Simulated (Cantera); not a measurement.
**Dilute partial oxidation**

A perfectly stirred reactor is fed with 0.187 % C2H6, 1.28 % O2, 98.5 % N2, at 3.20 bar; it is held at 925 K, and followed from long to short residence time.

Model: GRI-Mech 3.0 (53 species, 325 reactions), integrated in Cantera.

| τ (s) | x C2H6 | x O2 | x O | x CH3 | x C2H |
|---|---|---|---|---|---|
| 6.9 | 3.77e-5 | 0.00730 | 3.80e-9 | 1.42e-8 | <1e-12 |
| 2.8 | 6.88e-5 | 0.00791 | 4.72e-9 | 2.19e-8 | <1e-12 |
| 1.1 | 0.000136 | 0.00882 | 5.39e-9 | 3.13e-8 | <1e-12 |
| 0.46 | 0.000288 | 0.0101 | 5.04e-9 | 3.56e-8 | <1e-12 |
| 0.19 | 0.00187 | 0.0128 | <1e-12 | 4.14e-10 | <1e-12 |
| 0.077 | 0.00187 | 0.0128 | <1e-12 | 4.37e-10 | <1e-12 |
| 0.031 | 0.00187 | 0.0128 | <1e-12 | 4.22e-10 | <1e-12 |
| 0.013 | 0.00187 | 0.0128 | <1e-12 | 3.70e-10 | <1e-12 |
| 0.0052 | 0.00187 | 0.0128 | <1e-12 | 2.76e-10 | <1e-12 |
| 0.0021 | 0.00187 | 0.0128 | <1e-12 | 1.70e-10 | <1e-12 |
| 0.00086 | 0.00187 | 0.0128 | <1e-12 | 8.75e-11 | <1e-12 |
x: mole fraction; the columns are a selection and need not sum to one.
